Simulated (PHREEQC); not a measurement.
Part of a PHREEQC output (ion-association model, phreeqc.dat) (species under 1e-09 mol/kgw left out):

```
Initial solution 1.

-----------------------------Solution composition------------------------------

	Elements           Molality       Moles

	B                 1.800e-06   1.800e-06
	C(4)              8.600e-05   8.600e-05
	K                 5.572e-03   5.572e-03

----------------------------Description of solution----------------------------

                                       pH  =  11.692      Charge balance
                                       pe  =   4.000
    Specific Conductance (µS/cm,  25°C)  = 1410
                        Density (g/cm³)  =   0.99733
                               Volume (L)  =   1.00299
                        Activity of water  =   1.000
                 Ionic strength (mol/kgw)  =   5.655e-03
                       Mass of water (kg)  =   1.000e+00
                 Total alkalinity (eq/kg)  =   5.572e-03
                       Total CO2 (mol/kg)  =   8.600e-05
                       Temperature (°C)  =  25.00
                  Electrical balance (eq)  =  -2.087e-11
 Percent error, 100*(Cat-|An|)/(Cat+|An|)  =  -0.00
                               Iterations  =  10
                                  Total H  = 1.110178e+02
                                  Total O  = 5.551188e+01

----------------------------Distribution of species----------------------------

                                               Log       Log       Log    mole V
   Species          Molality    Activity  Molality  Activity     Gamma  cm³/mol

   OH-             5.401e-03   4.979e-03    -2.268    -2.303    -0.035     -4.06
   H2O             5.551e+01   9.998e-01     1.744    -0.000     0.000     18.07
B             1.800e-06
   H2BO3-          1.794e-06   1.656e-06    -5.746    -5.781    -0.035     (0)
   H3BO3           5.841e-09   5.849e-09    -8.234    -8.233     0.001     39.23
C(4)          8.600e-05
   CO3-2           8.315e-05   6.088e-05    -4.080    -4.216    -0.135     -5.11
   HCO3-           2.852e-06   2.638e-06    -5.545    -5.579    -0.034     24.74
K             5.572e-03
   K+              5.572e-03   5.138e-03    -2.254    -2.289    -0.035      9.05

------------------------------Saturation indices-------------------------------

  Phase               SI** log IAP   log K(298 K,   1 atm)

  CO2(g)           -9.45    -10.92   -1.47  CO2
  H2(g)           -31.43    -34.53   -3.10  H2
  H2O(g)           -1.50     -0.00    1.50  H2O
  O2(g)           -20.42    -23.31   -2.89  O2

**For a gas, SI = log10(fugacity). Fugacity = pressure * phi / 1 atm.
  For ideal gases, phi = 1.
```

Task: What share of the C does its main species hold, and what mean charge does dissolved C carry?

Result: CO3-2 holds 97 % of the C; over all its species the charge per C is -1.97.

This is a speciation only: nothing precipitates in the calculation. Rows of some solids may be left out of the saturation table. The pe isn't typed and stays at its default of 4, so the indices of metals, sulfur and redox gases mean little.
